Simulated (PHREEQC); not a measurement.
# City or well water: speciation

A made-up water analysis in mg/L, 90 °C, pH 7.31, pe 0.9:

```csv
constituent,mg/L
Na,66.6
K,1.56
Ca,33.6
Mg,25.2
Cl,38.2
S(6) as SO4,243
Alkalinity as HCO3,32.5
Ba,0.173
Li,0.139
```

Valence states are taken as typed.

Computed with PHREEQC (ion-association model, phreeqc.dat).

Precipitation was switched off in this run.

Task: Estimate the ionic strength.

Result: ionic strength 0.00866 mol/kgw.

Task: In which forms is Ba present?

Result: Ba+2 70 %, BaSO4 28 %, BaHCO3+ 1.7 % of the Ba.

Examples of supersaturated solids here: Barite. Others may be too. Complexes and solids missing from the database can't appear. Away from 25 °C the constants follow the database's enthalpies or fits; those with neither stay at their 25 °C values.
